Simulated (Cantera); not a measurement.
Source: NASA polynomial tables (part measured, part estimated), evaluated in Cantera. Values are per mole of reaction as written; species without (g) are pure solids or liquids, kept so even where they would boil at 1 bar. NbO: taken at fixed stoichiometry.

3 H2O2(g) + 2 NbO → 3 H2O(g) + Nb2O5, with ΔH° = -1376.7 kJ and ΔS° = -91.6 J/K at 300 K.

Task: How far is the shortcut ΔG° ≈ ΔH°(300 K) − T·ΔS°(300 K) from the full temperature-dependent value at 700, 775, 850, 925, 1000, 1075, 1150, 1225 K?

Result: 
```
T (K)  shortcut (kJ)  full (kJ)  difference (kJ)  difference in log10 K
-----  -------------  ---------  ---------------  ---------------------
700          -1312.6    -1316.5              3.9                  -0.29
775          -1305.7    -1310.8              5.1                  -0.34
850          -1298.8    -1305.3              6.4                  -0.40
925          -1292.0    -1299.8              7.8                  -0.44
1000         -1285.1    -1294.4              9.3                  -0.48
1075         -1278.2    -1289.0             10.8                  -0.52
1150         -1271.3    -1283.7             12.3                  -0.56
1225         -1264.5    -1278.4             13.9                  -0.59
```
The shortcut ignores the heat-capacity change of the reaction.
